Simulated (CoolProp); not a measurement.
The fluid at 458.18 K and 6.43 MPa is throttled through a valve to 2.65 MPa with no heat exchange. The same conditions are run with several fluids, on thermodynamics alone (safety and materials aside).

The numbers come from the reference Helmholtz-energy equation of state of each fluid (tetrahydrofuran: Fiedler 2023; R113: Marx 1992; n-dodecane: Lemmon 2004; m-xylene: Zhou 2012; p-xylene: Zhou 2012) in CoolProp.

| fluid | temperature change (K) | final density (kg/m³) |
|---|---|---|
| tetrahydrofuran | (withheld) | (withheld) |
| R113 | -2.7 | 1070 |
| n-dodecane | (withheld) | (withheld) |
| m-xylene | +0.8 | (withheld) |
| p-xylene | +0.8 | (withheld) |

Q: Complete the blanks.

A: 
- tetrahydrofuran, temperature change (K): -0.2
- tetrahydrofuran, final density (kg/m³): 679
- n-dodecane, temperature change (K): +0.9
- n-dodecane, final density (kg/m³): 627
- m-xylene, final density (kg/m³): 712
- p-xylene, final density (kg/m³): 709
